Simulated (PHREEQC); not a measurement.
PHREEQC input (Pitzer model, pitzer.dat):

```
SOLUTION 1
  temp 35
  units mol/kgw
  pH 7 charge
  Cl 1.63
  K 0.13
END
```

Output (species under 1e-08 mol/kgw left out):

```
Initial solution 1.

-----------------------------Solution composition------------------------------

	Elements           Molality       Moles

	Cl                1.630e+00   1.630e+00
	K                 1.300e-01   1.300e-01

----------------------------Description of solution----------------------------

                                       pH  =  -0.307      Charge balance
                                       pe  =   4.000
    Specific Conductance (µS/cm,  35°C)  = 454403
                        Density (g/cm³)  =   1.02442
                               Volume (L)  =   1.03901
                        Activity of water  =   0.937
                 Ionic strength (mol/kgw)  =   1.630e+00
                       Mass of water (kg)  =   1.000e+00
                 Total alkalinity (eq/kg)  =  -1.500e+00
                       Temperature (°C)  =  35.00
                  Electrical balance (eq)  =  -7.329e-15
 Percent error, 100*(Cat-|An|)/(Cat+|An|)  =  -0.00
                               Iterations  =  15
                         Gamma iterations  =   4
                      Osmotic coefficient  =   1.10614
                         Density of water  =   0.99403
                                  Total H  = 1.125124e+02
                                  Total O  = 5.550622e+01

----------------------------Distribution of species----------------------------

                                                    MacInnes  MacInnes
                                MacInnes       Log       Log       Log    mole V
   Species          Molality    Activity  Molality  Activity     Gamma  cm³/mol

   H+              1.500e+00   2.027e+00     0.176     0.307     0.131      0.00
   H2O             5.551e+01   9.371e-01     1.744    -0.028     0.000     18.12
Cl            1.630e+00
   Cl-             1.630e+00   9.530e-01     0.212    -0.021    -0.233     19.42
K             1.300e-01
   K+              1.300e-01   1.109e-01    -0.886    -0.955    -0.069     10.39

------------------------------Saturation indices-------------------------------

  Phase               SI** log IAP   log K(308 K,   1 atm)

  H2O(g)           -1.28     -0.03    1.26  H2O
  Sylvite          -1.98     -0.98    1.00  KCl

**For a gas, SI = log10(fugacity). Fugacity = pressure * phi / 1 atm.
  For ideal gases, phi = 1.
```

No solid was allowed to form. Species that the database lacks are ignored. In brines, pH and single-ion activities rest on the MacInnes convention. Rows of some solids may be left out of the saturation table. The pe isn't typed and stays at its default of 4, so the indices of metals, sulfur and redox gases mean little. Solids whose constants lack an enthalpy keep their 25 °C log K in the table.
